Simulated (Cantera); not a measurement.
Input: 1 mol CO, 0.21 mol NH3, at 1227 °C and 0.000650 bar.

Equilibrium computed with Cantera from the NASA thermochemical tables; the gas is ideal and each condensed phase is pure. Candidate condensed phases: C, C6H6, C7H8, C8H18, H2O; 136 gas species. Kinetics and transport are ignored.

Base state: CO 0.704, H2 0.222, N2 0.0739, H 0.000325 (mole fractions); condensed: gas only.

### Question
What changes in the equilibrium state with this change: pressure from 0.000650 bar to 6.30 bar?

### Answer
```csv
species,before,after
CO,0.704,0.702
H2,0.222,0.220
N2,0.0739,0.0742
CO2,4.03e-6,0.00206
CH4,4.35e-9,0.000780
NH3,1.14e-9,1.09e-5
"C(graphite), mol",0,0.00396
```
